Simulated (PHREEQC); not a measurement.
Part of a PHREEQC output (ion-association model, phreeqc.dat) (species under 1e-09 mol/kgw left out):

```
Initial solution 1.

-----------------------------Solution composition------------------------------

	Elements           Molality       Moles

	F                 5.600e-02   5.600e-02
	K                 2.800e-02   2.800e-02

----------------------------Description of solution----------------------------

                                       pH  =   3.130      Charge balance
                                       pe  =   4.000
    Specific Conductance (µS/cm,  25°C)  = 3402
                        Density (g/cm³)  =   0.99864
                               Volume (L)  =   1.00355
                        Activity of water  =   0.999
                 Ionic strength (mol/kgw)  =   2.885e-02
                       Mass of water (kg)  =   1.000e+00
                 Total alkalinity (eq/kg)  =  -2.800e-02
                       Temperature (°C)  =  25.00
                  Electrical balance (eq)  =  -3.514e-12
 Percent error, 100*(Cat-|An|)/(Cat+|An|)  =  -0.00
                               Iterations  =   7
                                  Total H  = 1.110404e+02
                                  Total O  = 5.550622e+01

----------------------------Distribution of species----------------------------

                                               Log       Log       Log    mole V
   Species          Molality    Activity  Molality  Activity     Gamma  cm³/mol

   H+              8.475e-04   7.421e-04    -3.072    -3.130    -0.058      0.00
   H2O             5.551e+01   9.986e-01     1.744    -0.001     0.000     18.07
F             5.600e-02
   F-              2.635e-02   2.230e-02    -1.579    -1.652    -0.072     -1.19
   HF              2.466e-02   2.482e-02    -1.608    -1.605     0.003     12.50
   HF2-            2.494e-03   2.124e-03    -2.603    -2.673    -0.070     22.19
K             2.800e-02
   K+              2.800e-02   2.372e-02    -1.553    -1.625    -0.072      9.13

------------------------------Saturation indices-------------------------------

  Phase               SI** log IAP   log K(298 K,   1 atm)

  H2(g)           -14.31    -17.41   -3.10  H2
  H2O(g)           -1.50     -0.00    1.50  H2O
  O2(g)           -54.67    -57.56   -2.89  O2

**For a gas, SI = log10(fugacity). Fugacity = pressure * phi / 1 atm.
  For ideal gases, phi = 1.
```

**Question.** What share of the F does its main species hold, and what mean charge does dissolved F carry?

**Answer.** F- holds 47 % of the F; over all its species the charge per F is -0.52.

This is a speciation only: nothing precipitates in the calculation. Rows of some solids may be left out of the saturation table. The pe isn't typed and stays at its default of 4, so the indices of metals, sulfur and redox gases mean little. The printed conductance leaves out ions that have no diffusion coefficient in the database.
